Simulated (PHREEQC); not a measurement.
PHREEQC input (ion-association model, wateq4f.dat):

```
SOLUTION 1
  temp 25
  units mol/kgw
  pH 7 charge
  Cl 0.2382
  Cd 0.0041
  B 0.0012
END
```

Output (species under 1e-10 mol/kgw left out):

```
Initial solution 1.

-----------------------------Solution composition------------------------------

	Elements           Molality       Moles

	B                 1.200e-03   1.200e-03
	Cd                4.100e-03   4.100e-03
	Cl                2.382e-01   2.382e-01

----------------------------Description of solution----------------------------

                                       pH  =   0.740      Charge balance
                                       pe  =   4.000
                        Activity of water  =   0.992
                 Ionic strength (mol/kgw)  =   2.335e-01
                       Mass of water (kg)  =   1.000e+00
                 Total alkalinity (eq/kg)  =  -2.300e-01
                       Temperature (°C)  =  25.00
                  Electrical balance (eq)  =   5.686e-12
 Percent error, 100*(Cat-|An|)/(Cat+|An|)  =   0.00
                               Iterations  =   9
                                  Total H  = 1.112460e+02
                                  Total O  = 5.550982e+01

----------------------------Distribution of species----------------------------

                                               Log       Log       Log    mole V
   Species          Molality    Activity  Molality  Activity     Gamma  cm³/mol

   H+              2.300e-01   1.821e-01    -0.638    -0.740    -0.101      0.00
   H2O             5.551e+01   9.920e-01     1.744    -0.003     0.000     18.07
B             1.200e-03
   H3BO3           1.200e-03   1.266e-03    -2.921    -2.897     0.023     (0)
Cd            4.100e-03
   CdCl+           2.404e-03   1.781e-03    -2.619    -2.749    -0.130     (0)
   CdCl2           1.147e-03   1.211e-03    -2.940    -2.917     0.023     (0)
   Cd+2            3.801e-04   1.143e-04    -3.420    -3.942    -0.522     (0)
   CdCl3-          1.682e-04   1.246e-04    -3.774    -3.905    -0.130     (0)
Cl            2.382e-01
   Cl-             2.330e-01   1.631e-01    -0.633    -0.788    -0.155     (0)
   CdCl+           2.404e-03   1.781e-03    -2.619    -2.749    -0.130     (0)
   CdCl2           1.147e-03   1.211e-03    -2.940    -2.917     0.023     (0)
   CdCl3-          1.682e-04   1.246e-04    -3.774    -3.905    -0.130     (0)

------------------------------Saturation indices-------------------------------

  Phase               SI** log IAP   log K(298 K,   1 atm)

  Cd(BO2)2        -18.09     -8.25    9.84  Cd(BO2)2
  Cd(gamma)       -25.53    -11.94   13.59  Cd
  Cd(OH)2         -16.12     -2.47   13.65  Cd(OH)2
  Cd(OH)2(a)      -16.20     -2.47   13.73  Cd(OH)2
  CdCl2            -4.84     -5.52   -0.68  CdCl2
  CdCl2:2.5H2O     -3.59     -5.53   -1.94  CdCl2:2.5H2O
  CdCl2:H2O        -3.81     -5.52   -1.71  CdCl2:H2O
  CdMetal         -25.43    -11.94   13.49  Cd
  CdOHCl           -7.51     -3.99    3.52  CdOHCl
  H2(g)            -9.48    -12.63   -3.15  H2
  H2O(g)           -1.51     -0.00    1.51  H2O
  Monteponite     -16.24     -2.47   13.77  CdO
  O2(g)           -64.24    -67.13   -2.89  O2

**For a gas, SI = log10(fugacity). Fugacity = pressure * phi / 1 atm.
  For ideal gases, phi = 1.
```

No solid was allowed to form. Rows of some solids may be left out of the saturation table. The pe isn't typed and stays at its default of 4, so the indices of metals, sulfur and redox gases mean little.
